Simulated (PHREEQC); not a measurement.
Part of a PHREEQC output (ion-association model, wateq4f.dat) (species under 1e-09 mol/kgw left out):

```
Initial solution 1.

-----------------------------Solution composition------------------------------

	Elements           Molality       Moles

	Ag                1.000e-01   1.000e-01
	N(5)              1.079e-01   1.079e-01

----------------------------Description of solution----------------------------

                                       pH  =   2.187      Charge balance
                                       pe  =   4.000
                        Activity of water  =   0.996
                 Ionic strength (mol/kgw)  =   1.049e-01
                       Mass of water (kg)  =   1.000e+00
                 Total alkalinity (eq/kg)  =  -7.900e-03
                       Temperature (°C)  =  25.00
                  Electrical balance (eq)  =   3.687e-15
 Percent error, 100*(Cat-|An|)/(Cat+|An|)  =   0.00
                               Iterations  =  10
                                  Total H  = 1.110203e+02
                                  Total O  = 5.582992e+01

----------------------------Distribution of species----------------------------

                                               Log       Log       Log    mole V
   Species          Molality    Activity  Molality  Activity     Gamma  cm³/mol

   H+              7.900e-03   6.505e-03    -2.102    -2.187    -0.084      0.00
   H2O             5.551e+01   9.964e-01     1.744    -0.002     0.000     18.07
Ag            1.000e-01
   Ag+             9.703e-02   7.554e-02    -1.013    -1.122    -0.109     (0)
   AgNO3           2.974e-03   3.047e-03    -2.527    -2.516     0.010     (0)
N(5)          1.079e-01
   NO3-            1.049e-01   7.864e-02    -0.979    -1.104    -0.125     (0)
   AgNO3           2.974e-03   3.047e-03    -2.527    -2.516     0.010     (0)

------------------------------Saturation indices-------------------------------

  Phase               SI** log IAP   log K(298 K,   1 atm)

  Ag2O            -10.45      2.13   12.58  Ag2O
  AgMetal           8.39     -5.12  -13.51  Ag
  H2(g)           -12.37    -15.52   -3.15  H2
  H2O(g)           -1.51     -0.00    1.51  H2O
  O2(g)           -58.44    -61.34   -2.89  O2

**For a gas, SI = log10(fugacity). Fugacity = pressure * phi / 1 atm.
  For ideal gases, phi = 1.
```

Problem. What share of the Ag does its main species hold, and what mean charge does dissolved Ag carry?

Solution. Ag+ holds 97 % of the Ag; over all its species the charge per Ag is 0.97.

Precipitation was switched off in this run. Rows of some solids may be left out of the saturation table. The pe isn't typed and stays at its default of 4, so the indices of metals, sulfur and redox gases mean little.
